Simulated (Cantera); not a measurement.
# Adiabatic ignition

An adiabatic, constant-pressure homogeneous reactor starts with 12.8 % C2H4, 18.3 % O2, 68.8 % N2, at 1300 K and 3.90 bar.

Detailed kinetics in Cantera: GRI-Mech 3.0 (53 species, 325 reactions). GRI-Mech 3.0 was tuned for natural gas; its chemistry of ethylene as a main component is partial and can be far from experiment.

```tsv
t (s)	T (K)	x C2H4	x O2	x CH2CO	x CO2	x H2O2	x H2
7.00e-6	1300	0.128	0.183	1.69e-9	<1e-12	<1e-12	2.43e-7
1.54e-5	1300	0.128	0.183	1.01e-8	<1e-12	<1e-12	5.40e-7
3.41e-5	1300	0.128	0.183	1.76e-7	5.43e-12	3.47e-11	1.29e-6
7.52e-5	1332	0.122	0.176	0.00197	9.12e-5	0.000238	0.00155
0.000166	2638	7.13e-8	5.95e-6	8.67e-7	0.0165	2.83e-9	0.134
0.000366	2627	<1e-12	8.54e-6	2.99e-12	0.0164	3.83e-9	0.135
0.000807	2628	<1e-12	8.93e-6	1.00e-12	0.0164	3.97e-9	0.134
0.00178	2629	<1e-12	9.03e-6	<1e-12	0.0164	4.00e-9	0.134
0.00393	2629	<1e-12	9.07e-6	<1e-12	0.0164	4.02e-9	0.134
0.00867	2629	<1e-12	9.08e-6	<1e-12	0.0164	4.02e-9	0.134
0.0191	2629	<1e-12	9.08e-6	<1e-12	0.0164	4.02e-9	0.134
0.0422	2629	<1e-12	9.08e-6	<1e-12	0.0164	4.02e-9	0.134
0.0931	2629	<1e-12	9.08e-6	<1e-12	0.0164	4.02e-9	0.134
0.205	2629	<1e-12	9.08e-6	<1e-12	0.0164	4.02e-9	0.134
0.453	2629	<1e-12	9.08e-6	<1e-12	0.0164	4.02e-9	0.134
1.00	2629	<1e-12	9.08e-6	<1e-12	0.0164	4.02e-9	0.134
```
x: mole fraction; the columns are a selection and need not sum to one.

```json
{
 "time_of_steepest_temperature_rise": "79.3 µs",
 "temperature at 1.00 s": "2629 K",
 "equilibrium_temperature": "2629 K",
 "x(C2H4) at 1.00 s": "<1e-12 (gas-phase equilibrium <1e-12)",
 "x(O2) at 1.00 s": "9.08e-6 (gas-phase equilibrium 9.08e-6)",
 "x(CH2CO) at 1.00 s": "<1e-12 (gas-phase equilibrium <1e-12)"
}
```
